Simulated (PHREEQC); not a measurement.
PHREEQC input (ion-association model, phreeqc.dat):

```
SOLUTION 1
  temp 25
  units mmol/kgw
  pH 7 charge
  S(6) 1.963
  Zn 0.063
  Mg 1.9
END
```

Output (species under 1e-08 mol/kgw left out):

```
Initial solution 1.

-----------------------------Solution composition------------------------------

	Elements           Molality       Moles

	Mg                1.900e-03   1.900e-03
	S(6)              1.963e-03   1.963e-03
	Zn                6.300e-05   6.300e-05

----------------------------Description of solution----------------------------

                                       pH  =   6.636      Charge balance
                                       pe  =   4.000
    Specific Conductance (µS/cm,  25°C)  = 388
                        Density (g/cm³)  =   0.99729
                               Volume (L)  =   1.00296
                        Activity of water  =   1.000
                 Ionic strength (mol/kgw)  =   6.558e-03
                       Mass of water (kg)  =   1.000e+00
                 Total alkalinity (eq/kg)  =   3.770e-18
                       Temperature (°C)  =  25.00
                  Electrical balance (eq)  =  -4.385e-15
 Percent error, 100*(Cat-|An|)/(Cat+|An|)  =  -0.00
                               Iterations  =   4
                                  Total H  = 1.110124e+02
                                  Total O  = 5.551407e+01

----------------------------Distribution of species----------------------------

                                               Log       Log       Log    mole V
   Species          Molality    Activity  Molality  Activity     Gamma  cm³/mol

   H+              2.496e-07   2.312e-07    -6.603    -6.636    -0.033      0.00
   OH-             4.776e-08   4.378e-08    -7.321    -7.359    -0.038     -4.05
   H2O             5.551e+01   9.999e-01     1.744    -0.000     0.000     18.07
Mg            1.900e-03
   Mg+2            1.587e-03   1.142e-03    -2.799    -2.942    -0.143    -21.67
   MgSO4           3.131e-04   3.136e-04    -3.504    -3.504     0.001      5.84
   MgOH+           1.945e-08   1.794e-08    -7.711    -7.746    -0.035     (0)
S(6)          1.963e-03
   SO4-2           1.639e-03   1.171e-03    -2.785    -2.931    -0.146     14.70
   MgSO4           3.131e-04   3.136e-04    -3.504    -3.504     0.001      5.84
   ZnSO4           1.027e-05   1.028e-05    -4.989    -4.988     0.001     21.71
   Zn(SO4)2-2      1.379e-07   9.787e-08    -6.861    -7.009    -0.149    -12.91
   HSO4-           2.868e-08   2.632e-08    -7.542    -7.580    -0.037     40.32
Zn            6.300e-05
   Zn+2            5.239e-05   3.745e-05    -4.281    -4.427    -0.146    -25.20
   ZnSO4           1.027e-05   1.028e-05    -4.989    -4.988     0.001     21.71
   ZnOH+           1.935e-07   1.776e-07    -6.713    -6.751    -0.037     (0)
   Zn(SO4)2-2      1.379e-07   9.787e-08    -6.861    -7.009    -0.149    -12.91

------------------------------Saturation indices-------------------------------

  Phase               SI** log IAP   log K(298 K,   1 atm)

  H2(g)           -21.32    -24.42   -3.10  H2
  H2O(g)           -1.50     -0.00    1.50  H2O
  O2(g)           -40.64    -43.54   -2.89  O2
  Zn(OH)2(e)       -2.65      8.85   11.50  Zn(OH)2

**For a gas, SI = log10(fugacity). Fugacity = pressure * phi / 1 atm.
  For ideal gases, phi = 1.
```

This is a speciation only: nothing precipitates in the calculation. Complexes and solids missing from the database can't appear. Rows of some solids may be left out of the saturation table. The pe isn't typed and stays at its default of 4, so the indices of metals, sulfur and redox gases mean little.
